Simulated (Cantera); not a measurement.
## Adiabatic ignition

An adiabatic, constant-pressure homogeneous reactor starts with C2H4 : O2 : N2 = 1 : 1.76 : 6.64 (molar parts), at 1398 K and 1100000 Pa.

Computed with Cantera and GRI-Mech 3.0 (53 species, 325 reactions). GRI-Mech 3.0 was tuned for natural gas; its chemistry of ethylene as a main component is partial and can be far from experiment.

```
t (s)     T (K)  x C2H4      x O2    x H2O      x NO    x HCN     x N2O     x CO2
--------  -----  ------  --------  -------  --------  -------  --------  --------
3.00e-6    1398   0.106     0.187  1.67e-8    <1e-12   <1e-12    <1e-12  1.89e-12
8.22e-6    1398   0.106     0.187  7.98e-7    <1e-12   <1e-12  6.85e-12  1.90e-10
2.25e-5    2876  <1e-12  0.000274    0.104  0.000421  4.63e-6   1.47e-7    0.0309
6.16e-5    2896  <1e-12  0.000180    0.106  0.000597  3.25e-7   1.52e-7    0.0309
0.000169   2894  <1e-12  0.000177    0.105  0.000874  4.51e-7   1.65e-7    0.0308
0.000462   2893  <1e-12  0.000174    0.105   0.00105  5.31e-7   1.76e-7    0.0307
0.00127    2892  <1e-12  0.000174    0.105   0.00107  5.37e-7   1.77e-7    0.0307
0.00346    2892  <1e-12  0.000174    0.105   0.00107  5.37e-7   1.77e-7    0.0307
0.00949    2892  <1e-12  0.000174    0.105   0.00107  5.37e-7   1.77e-7    0.0307
0.0260     2892  <1e-12  0.000174    0.105   0.00107  5.37e-7   1.77e-7    0.0307
0.0711     2892  <1e-12  0.000174    0.105   0.00107  5.37e-7   1.77e-7    0.0307
0.195      2892  <1e-12  0.000174    0.105   0.00107  5.37e-7   1.77e-7    0.0307
0.533      2892  <1e-12  0.000174    0.105   0.00107  5.37e-7   1.77e-7    0.0307
1.46       2892  <1e-12  0.000174    0.105   0.00107  5.37e-7   1.77e-7    0.0307
4.00       2892  <1e-12  0.000174    0.105   0.00107  5.37e-7   1.77e-7    0.0307
```
x: mole fraction; the columns are a selection and need not sum to one.

* **time of steepest temperature rise**: 16.1 µs
* **temperature at 4.00 s**: 2892 K
* **equilibrium temperature**: 2892 K
* **x(C2H4) at 4.00 s**: <1e-12 (gas-phase equilibrium <1e-12)
* **x(O2) at 4.00 s**: 0.000174 (gas-phase equilibrium 0.000174)
* **x(H2O) at 4.00 s**: 0.105 (gas-phase equilibrium 0.105)
